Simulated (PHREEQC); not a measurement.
0.01 g of hydrous ferric oxide (600 m²/g; 0.2 weak and 0.005 strong sites per Fe, Dzombak-Morel constants, diffuse double layer) in 1 kg of water with 0.05 mol/kgw of an inert sodium salt and 7.5e-07 mol/kgw CdCl2, 4.3e-05 mol/kgw CuSO4 and 7.4e-07 mol/kgw MnCl2, at 25 °C; the pH is set by adding NaOH or the inert anion's acid. No oxygen is let in. CO2 from the air is kept out. Nothing may precipitate in this run.

All values are PHREEQC results (ion-association model, wateq4f.dat), not measurements.

```json
[
 {"pH": "3", "Cd sorbed (%)": "0.0", "S sorbed (%)": "16.9", "Cu sorbed (%)": "0.0", "Mn sorbed (%)": "0.0", "surface charge σ (C/m²)": "0.135", "surface potential ψ (mV)": "119"},
 {"pH": "3.67", "Cd sorbed (%)": "0.0", "S sorbed (%)": "16.5", "Cu sorbed (%)": "0.0", "Mn sorbed (%)": "0.0", "surface charge σ (C/m²)": "0.130", "surface potential ψ (mV)": "118"},
 {"pH": "4.33", "Cd sorbed (%)": "0.0", "S sorbed (%)": "15.0", "Cu sorbed (%)": "0.4", "Mn sorbed (%)": "0.0", "surface charge σ (C/m²)": "0.123", "surface potential ψ (mV)": "115"},
 {"pH": "5", "Cd sorbed (%)": "0.0", "S sorbed (%)": "11.4", "Cu sorbed (%)": "2.3", "Mn sorbed (%)": "0.0", "surface charge σ (C/m²)": "0.107", "surface potential ψ (mV)": "109"},
 {"pH": "5.67", "Cd sorbed (%)": "0.0", "S sorbed (%)": "7.5", "Cu sorbed (%)": "12.8", "Mn sorbed (%)": "0.0", "surface charge σ (C/m²)": "0.094", "surface potential ψ (mV)": "102"},
 {"pH": "6.33", "Cd sorbed (%)": "0.0", "S sorbed (%)": "6.6", "Cu sorbed (%)": "28.1", "Mn sorbed (%)": "0.0", "surface charge σ (C/m²)": "0.104", "surface potential ψ (mV)": "107"},
 {"pH": "7", "Cd sorbed (%)": "0.0", "S sorbed (%)": "4.8", "Cu sorbed (%)": "32.6", "Mn sorbed (%)": "0.0", "surface charge σ (C/m²)": "0.110", "surface potential ψ (mV)": "110"},
 {"pH": "7.67", "Cd sorbed (%)": "0.4", "S sorbed (%)": "1.1", "Cu sorbed (%)": "28.7", "Mn sorbed (%)": "0.1", "surface charge σ (C/m²)": "0.076", "surface potential ψ (mV)": "91"},
 {"pH": "8.33", "Cd sorbed (%)": "6.5", "S sorbed (%)": "0.1", "Cu sorbed (%)": "25.2", "Mn sorbed (%)": "1.5", "surface charge σ (C/m²)": "0.037", "surface potential ψ (mV)": "59"},
 {"pH": "9", "Cd sorbed (%)": "53.6", "S sorbed (%)": "0.0", "Cu sorbed (%)": "22.3", "Mn sorbed (%)": "21.4", "surface charge σ (C/m²)": "0.012", "surface potential ψ (mV)": "22"},
 {"pH": "9.67", "Cd sorbed (%)": "94.2", "S sorbed (%)": "0.0", "Cu sorbed (%)": "19.4", "Mn sorbed (%)": "81.9", "surface charge σ (C/m²)": "-0.007", "surface potential ψ (mV)": "-14"},
 {"pH": "10.33", "Cd sorbed (%)": "99.2", "S sorbed (%)": "0.0", "Cu sorbed (%)": "17.5", "Mn sorbed (%)": "98.5", "surface charge σ (C/m²)": "-0.031", "surface potential ψ (mV)": "-51"},
 {"pH": "11", "Cd sorbed (%)": "99.6", "S sorbed (%)": "0.0", "Cu sorbed (%)": "14.8", "Mn sorbed (%)": "99.8", "surface charge σ (C/m²)": "-0.069", "surface potential ψ (mV)": "-87"}
]
```

Along this series the solution becomes supersaturated in solids that the run did not let form, among them Cu(OH)2, Brochantite. The database's constant for dissolved Cu(OH)2 is higher than later reviews accept. The oxide is taken as insoluble; below pH 4 it would dissolve.
